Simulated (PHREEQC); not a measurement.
## Ultrapure water in contact with air or piping: an equilibrium model

A made-up water analysis in mg/L, 25 °C, pH 5.5, pe 2.2: Na 0.122; K 0.00363; Ca 0.177; Mg 0.0743; Cl 0.0261; S(6) as SO4 0.663; Alkalinity as HCO3 0.38; Br 0.000248; Ba 0.00394; Fe(2) 0.0202; N(-3) as NH4 0.00019.

Cl is adjusted to close the charge balance.
Valence states are taken as typed.

Model: ion-association model, wateq4f.dat, run in PHREEQC.

Problem. Give the saturation index SI = log(IAP/K) of Gypsum (CaSO4:2H2O), Barite (BaSO4), Siderite (FeCO3), before anything precipitates. Which could form?

Solution. Gypsum -5.96; Barite -2.76; Siderite -5.42. All of them are undersaturated. (pH 5.50.)
